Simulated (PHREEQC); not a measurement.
Part of a PHREEQC output (ion-association model, wateq4f.dat) (species under 1e-09 mol/kgw left out):

```
Initial solution 1.

-----------------------------Solution composition------------------------------

	Elements           Molality       Moles

	Na                9.800e-03   9.800e-03
	S(6)              4.100e-02   4.100e-02
	Zn                4.100e-02   4.100e-02

----------------------------Description of solution----------------------------

                                       pH  =   8.315      Charge balance
                                       pe  =   4.000
                        Activity of water  =   0.999
                 Ionic strength (mol/kgw)  =   9.059e-02
                       Mass of water (kg)  =   1.000e+00
                 Total alkalinity (eq/kg)  =   9.800e-03
                       Temperature (°C)  =  22.00
                  Electrical balance (eq)  =  -3.555e-12
 Percent error, 100*(Cat-|An|)/(Cat+|An|)  =  -0.00
                               Iterations  =  10
                                  Total H  = 1.110222e+02
                                  Total O  = 5.568002e+01

----------------------------Distribution of species----------------------------

                                               Log       Log       Log    mole V
   Species          Molality    Activity  Molality  Activity     Gamma  cm³/mol

   OH-             2.131e-06   1.641e-06    -5.671    -5.785    -0.114     (0)
   H+              5.828e-09   4.838e-09    -8.234    -8.315    -0.081      0.00
   H2O             5.551e+01   9.988e-01     1.744    -0.001     0.000     18.06
Na            9.800e-03
   Na+             9.421e-03   7.437e-03    -2.026    -2.129    -0.103     (0)
   NaSO4-          3.792e-04   3.015e-04    -3.421    -3.521    -0.100     (0)
S(6)          4.100e-02
   SO4-2           2.132e-02   8.246e-03    -1.671    -2.084    -0.413     (0)
   ZnSO4           1.415e-02   1.445e-02    -1.849    -1.840     0.009     (0)
   Zn(SO4)2-2      2.574e-03   9.912e-04    -2.589    -3.004    -0.414     (0)
   NaSO4-          3.792e-04   3.015e-04    -3.421    -3.521    -0.100     (0)
   HSO4-           4.638e-09   3.636e-09    -8.334    -8.439    -0.106     (0)
Zn            4.100e-02
   Zn+2            1.851e-02   7.650e-03    -1.733    -2.116    -0.384     (0)
   ZnSO4           1.415e-02   1.445e-02    -1.849    -1.840     0.009     (0)
   Zn(OH)2         4.020e-03   4.105e-03    -2.396    -2.387     0.009     (0)
   Zn(SO4)2-2      2.574e-03   9.912e-04    -2.589    -3.004    -0.414     (0)
   ZnOH+           1.747e-03   1.376e-03    -2.758    -2.861    -0.104     (0)
   Zn(OH)3-        3.402e-06   2.680e-06    -5.468    -5.572    -0.104     (0)

------------------------------Saturation indices-------------------------------

  Phase               SI** log IAP   log K(295 K,   1 atm)

  Bianchite        -2.44     -4.20   -1.76  ZnSO4:6H2O
  Goslarite        -2.22     -4.20   -1.98  ZnSO4:7H2O
  H2(g)           -24.63    -27.77   -3.14  H2
  H2O(g)           -1.59     -0.00    1.59  H2O
  Mirabilite       -5.09     -6.35   -1.26  Na2SO4:10H2O
  O2(g)           -34.95    -37.82   -2.87  O2
  Thenardite       -6.17     -6.34   -0.17  Na2SO4
  Zincite(c)        3.21     14.51   11.30  ZnO
  Zincosite        -7.35     -4.20    3.15  ZnSO4
  Zn(OH)2-a         2.06     14.51   12.45  Zn(OH)2
  Zn(OH)2-b         2.76     14.51   11.75  Zn(OH)2
  Zn(OH)2-c         2.31     14.51   12.20  Zn(OH)2
  Zn(OH)2-e         3.01     14.51   11.50  Zn(OH)2
  Zn(OH)2-g         2.80     14.51   11.71  Zn(OH)2
  Zn2(OH)2SO4       2.81     10.31    7.50  Zn2(OH)2SO4
  Zn3O(SO4)2      -13.37      6.11   19.48  ZnO:2ZnSO4
  Zn4(OH)6SO4      10.94     39.34   28.40  Zn4(OH)6SO4
  ZnMetal         -36.15    -10.12   26.03  Zn
  ZnO(a)            3.20     14.51   11.31  ZnO
  ZnSO4:H2O        -3.71     -4.20   -0.49  ZnSO4:H2O

**For a gas, SI = log10(fugacity). Fugacity = pressure * phi / 1 atm.
  For ideal gases, phi = 1.
```

Question: What share of the Na does its main species hold, and what mean charge does dissolved Na carry?

Answer: Na+ holds 96 % of the Na; over all its species the charge per Na is 0.92.

Precipitation was switched off in this run. Examples of supersaturated solids here: Zn(OH)2-e, Zn4(OH)6SO4. Others may be too. Rows of some solids may be left out of the saturation table. The pe isn't typed and stays at its default of 4, so the indices of metals, sulfur and redox gases mean little.
